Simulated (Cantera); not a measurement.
Standard-state values (1 bar) from the NASA 1993 polynomials, evaluated with Cantera. Values are per mole of reaction as written; species without (g) are pure solids or liquids, kept so even where they would boil at 1 bar.

2 CsOH → 2 Cs(g) + H2O2(g), with ΔH° = 850.0 kJ and ΔS° = 387.9 J/K at 300 K.

Task: How far is the shortcut ΔG° ≈ ΔH°(300 K) − T·ΔS°(300 K) from the full temperature-dependent value at 1098, 1123, 1148, 1173, 1198, 1223 K?

Result: 
```tsv
T (K)	shortcut (kJ)	full (kJ)	difference (kJ)	difference in log10 K	condensed phases
1098	424.1	491.1	-67.0	3.19	CsOH(l)
1123	414.4	484.7	-70.3	3.27	CsOH(l)
1148	404.7	478.3	-73.6	3.35	CsOH(l)
1173	395.0	471.9	-76.9	3.42	CsOH(l)
1198	385.3	465.5	-80.2	3.50	CsOH(l)
1223	375.6	459.2	-83.6	3.57	CsOH(l)
```
The shortcut ignores heat capacities and the phase changes listed.
